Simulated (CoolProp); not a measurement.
The fluid at 293.15 K and 0.0075 MPa is throttled through a valve to 0.00102 MPa with no heat exchange. The same conditions are run with several fluids, on thermodynamics alone (safety and materials aside).

Computed with CoolProp (reference Helmholtz-energy equation of state of each fluid (the fluoroketone C6F12O (FK-5-1-12): McLinden 2015; diethyl ether: Thol 2014; ethane: Bücker 2006; propylene: Lemmon 2013; vinyl chloride: Thol 2022)).

```csv
fluid,temperature change (K),final density (kg/m³)
the fluoroketone C6F12O (FK-5-1-12),-0.2,[?]
diethyl ether,-0.3,[?]
ethane,-0.1,[?]
propylene,-0.1,[?]
vinyl chloride,-0.2,[?]
```

**Question.** Some entries are withheld; supply them.

**Answer.** 
- the fluoroketone C6F12O (FK-5-1-12), final density (kg/m³): 0.132
- diethyl ether, final density (kg/m³): 0.0311
- ethane, final density (kg/m³): 0.0126
- propylene, final density (kg/m³): 0.0176
- vinyl chloride, final density (kg/m³): 0.0262
